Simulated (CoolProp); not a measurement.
The fluid at 293.15 K and 1.31 MPa is throttled through a valve to 0.471 MPa with no heat exchange. The same conditions are run with several fluids, on thermodynamics alone (safety and materials aside).

Values from CoolProp's reference Helmholtz-energy equation of state of each fluid (ethanol: Schroeder 2014; n-perfluorohexane: Gao 2022; R236FA: Pan 2012; R1234ze(Z): Akasaka 2019; R115: Lemmon 2016).

```tsv
fluid	temperature change (K)	final phase	final density (kg/m³)
ethanol	(withheld)	liquid	(withheld)
n-perfluorohexane	+0.2	liquid	(withheld)
R236FA	(withheld)	liquid	1380
R1234ze(Z)	+0.2	liquid	1240
R115	(withheld)	(withheld)	185
```

### Question
What belongs in the gaps?

### Answer

- ethanol, temperature change (K): +0.3
- ethanol, final density (kg/m³): 789
- n-perfluorohexane, final density (kg/m³): 1690
- R236FA, temperature change (K): +0.1
- R115, temperature change (K): -17.9
- R115, final phase: two-phase, vapour fraction 0.176
